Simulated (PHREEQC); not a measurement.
Part of a PHREEQC output (ion-association model, phreeqc.dat) (species under 1e-09 mol/kgw left out):

```
Initial solution 1.

-----------------------------Solution composition------------------------------

	Elements           Molality       Moles

	Cl                6.000e-03   6.000e-03
	Fe(2)             8.300e-02   8.300e-02
	Na                4.200e-01   4.200e-01
	S(6)              2.930e-01   2.930e-01
	Zn                3.000e-03   3.000e-03

----------------------------Description of solution----------------------------

                                       pH  =   5.917      Charge balance
                                       pe  =   4.000
    Specific Conductance (µS/cm,  40°C)  = 38429
                        Density (g/cm³)  =   1.03018
                               Volume (L)  =   1.01230
                        Activity of water  =   0.988
                 Ionic strength (mol/kgw)  =   6.379e-01
                       Mass of water (kg)  =   1.000e+00
                 Total alkalinity (eq/kg)  =  -7.711e-16
                       Temperature (°C)  =  40.00
                  Electrical balance (eq)  =  -6.232e-14
 Percent error, 100*(Cat-|An|)/(Cat+|An|)  =  -0.00
                               Iterations  =  13
                                  Total H  = 1.110125e+02
                                  Total O  = 5.667823e+01

----------------------------Distribution of species----------------------------

                                               Log       Log       Log    mole V
   Species          Molality    Activity  Molality  Activity     Gamma  cm³/mol

   H+              1.611e-06   1.211e-06    -5.793    -5.917    -0.124      0.00
   OH-             3.942e-08   2.389e-08    -7.404    -7.622    -0.217     -2.26
   H2O             5.551e+01   9.883e-01     1.744    -0.005     0.000     18.16
Cl            6.000e-03
   Cl-             5.941e-03   3.725e-03    -2.226    -2.429    -0.203     19.06
   FeCl+           5.388e-05   3.972e-05    -4.269    -4.401    -0.132     (0)
   ZnCl+           4.781e-06   2.993e-06    -5.320    -5.524    -0.203     -4.14
   ZnOHCl          1.382e-08   1.600e-08    -7.860    -7.796     0.064     (0)
   ZnCl2           1.067e-08   1.236e-08    -7.972    -7.908     0.064     77.90
Fe(2)         8.300e-02
   FeSO4           4.863e-02   5.632e-02    -1.313    -1.249     0.064      6.05
   Fe+2            3.431e-02   7.725e-03    -1.465    -2.112    -0.647    -19.92
   FeCl+           5.388e-05   3.972e-05    -4.269    -4.401    -0.132     (0)
   FeOH+           8.776e-06   5.795e-06    -5.057    -5.237    -0.180     (0)
   FeHSO4+         6.621e-07   4.881e-07    -6.179    -6.312    -0.132     (0)
Na            4.200e-01
   Na+             3.551e-01   2.519e-01    -0.450    -0.599    -0.149      0.03
   NaSO4-          6.493e-02   4.365e-02    -1.188    -1.360    -0.172     20.65
S(6)          2.930e-01
   SO4-2           1.763e-01   3.158e-02    -0.754    -1.501    -0.747     19.11
   NaSO4-          6.493e-02   4.365e-02    -1.188    -1.360    -0.172     20.65
   FeSO4           4.863e-02   5.632e-02    -1.313    -1.249     0.064      6.05
   ZnSO4           1.135e-03   1.314e-03    -2.945    -2.881     0.064     19.74
   Zn(SO4)2-2      1.023e-03   3.022e-04    -2.990    -3.520    -0.530      3.07
   HSO4-           7.129e-06   5.256e-06    -5.147    -5.279    -0.132     41.76
   FeHSO4+         6.621e-07   4.881e-07    -6.179    -6.312    -0.132     (0)
Zn            3.000e-03
   ZnSO4           1.135e-03   1.314e-03    -2.945    -2.881     0.064     19.74
   Zn(SO4)2-2      1.023e-03   3.022e-04    -2.990    -3.520    -0.530      3.07
   Zn+2            8.368e-04   1.590e-04    -3.077    -3.799    -0.721    -24.78
   ZnCl+           4.781e-06   2.993e-06    -5.320    -5.524    -0.203     -4.14
   ZnOH+           5.702e-07   4.203e-07    -6.244    -6.376    -0.132     (0)
   ZnOHCl          1.382e-08   1.600e-08    -7.860    -7.796     0.064     (0)
   ZnCl2           1.067e-08   1.236e-08    -7.972    -7.908     0.064     77.90
   Zn(OH)2         1.151e-09   1.333e-09    -8.939    -8.875     0.064     (0)

------------------------------Saturation indices-------------------------------

  Phase               SI** log IAP   log K(313 K,   1 atm)

  H2(g)           -19.92    -23.05   -3.13  H2
  H2O(g)           -1.14     -0.01    1.14  H2O
  Halite           -4.61     -3.03    1.58  NaCl
  Melanterite      -1.60     -3.65   -2.05  FeSO4:7H2O
  O2(g)           -38.71    -41.69   -2.98  O2
  Zn(OH)2(e)       -3.48      8.02   11.50  Zn(OH)2

**For a gas, SI = log10(fugacity). Fugacity = pressure * phi / 1 atm.
  For ideal gases, phi = 1.
```

Problem. What share of the S does its main species hold, and what mean charge does dissolved S carry?

Solution. SO4-2 holds 60 % of the S; over all its species the charge per S is -1.43.

No solid was allowed to form. Species that the database lacks are ignored. Constants without temperature data keep their 25 °C values here. Rows of some solids may be left out of the saturation table. The pe isn't typed and stays at its default of 4, so the indices of metals, sulfur and redox gases mean little. Solids whose constants lack an enthalpy keep their 25 °C log K in the table.
